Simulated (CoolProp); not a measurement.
A single-stage vapour-compression cycle with the fluid: evaporating at 294.15 K (dew point), condensing at 354.15 K (bubble point), superheat 10 K, subcooling 8 K, compressor efficiency 0.75, no pressure losses. The same conditions are run with several fluids, on thermodynamics alone (safety and materials aside).

Model: reference Helmholtz-energy equation of state of each fluid (CF3OCH3 (HFE-143m): Akasaka 2012; n-hexane: Thol 2019; ammonia: Gao 2020; R1336mzz(E): Akasaka 2023; sulfur dioxide: Gao 2016; R236FA: Pan 2012), in CoolProp.

```tsv
fluid	cooling COP	pressure ratio	discharge temperature (K)	refrigerating effect (kJ/kg)	volumetric capacity (kJ/m³)
CF3OCH3 (HFE-143m)	2.56	4.44	371.3	110	2530
n-hexane	3.02	8.68	355.8	262	153
ammonia	2.85	4.78	462.2	949	6230
R1336mzz(E)	2.66	5.81	357.8	88.3	1020
sulfur dioxide	2.97	5.38	460.5	293	2690
R236FA	2.64	5.37	359.2	88.8	1370
```
